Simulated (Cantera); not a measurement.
Charge: 1 mol acetone, 0.011 mol O₂, 1.1 mol H₂, held at 875 °C and 24.0 bar.

Equilibrium computed with Cantera from the NASA thermochemical tables; the gas is ideal and each condensed phase is pure. Candidate condensed phases: C, C₆H₆, C₇H₈, C₈H₁₈, H₂O; 110 gas species. The feed counts by its element totals alone. Rates play no part.

Base state: H₂ 0.572, CH₄ 0.187, CO 0.134, H₂O 0.0886, CO₂ 0.0176, C₂H₆ 3.37e-5 (mole fractions); condensed: C(graphite).

### Question
What changes in the equilibrium state with this change: pressure from 24.0 bar to 1.20 bar?

### Answer
```
species            before    after
----------------  -------  -------
H₂                  0.572    0.779
CO                  0.134    0.193
CH₄                 0.187   0.0173
H₂O                0.0886  0.00867
CO₂                0.0176  0.00181
C₂H₆              3.37e-5  2.13e-7
C(graphite), mol     1.66     1.94
```
